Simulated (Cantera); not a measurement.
A perfectly stirred reactor is fed with C2H4 : O2 : N2 = 1 : 3.66 : 24.5 (molar parts), equivalence ratio 0.82, at 9.87 atm; it is adiabatic with a 525 K inlet, and is followed from long to short residence time, starting on the burning branch (τ in s: 0.035, 0.012, 0.0041, 0.0014, 0.00048, 0.00016, 5.6e-05, 1.9e-05, 6.5e-06).

Detailed kinetics in Cantera: GRI-Mech 3.0 (53 species, 325 reactions). GRI-Mech 3.0 was tuned for natural gas; its chemistry of ethylene as a main component is partial and can be far from experiment.

Predict: blow-out, bracketed by the residence times tried; x(C2H4) at τ = 35.0 ms; x(O2) at τ = 35.0 ms; x(HCO) at τ = 35.0 ms; x(H2O) at τ = 35.0 ms; x(CH4) at τ = 35.0 ms; x(C2H4) at τ = 0.480 ms; x(O2) at τ = 0.480 ms; x(HCO) at τ = 0.480 ms; x(H2O) at τ = 0.480 ms; x(CH4) at τ = 0.480 ms.


```
Property                                                                        Value
------------------------------------------------  -----------------------------------
blow-out, bracketed by the residence times tried  burning at 0.160 ms, out at 56.0 µs
x(C2H4) at τ = 35.0 ms                                                        5.40e-6
x(O2) at τ = 35.0 ms                                                           0.0227
x(HCO) at τ = 35.0 ms                                                         4.25e-9
x(H2O) at τ = 35.0 ms                                                          0.0683
x(CH4) at τ = 35.0 ms                                                         1.26e-7
x(C2H4) at τ = 0.480 ms                                                       8.91e-5
x(O2) at τ = 0.480 ms                                                          0.0257
x(HCO) at τ = 0.480 ms                                                        4.58e-7
x(H2O) at τ = 0.480 ms                                                         0.0668
x(CH4) at τ = 0.480 ms                                                        3.58e-6
```
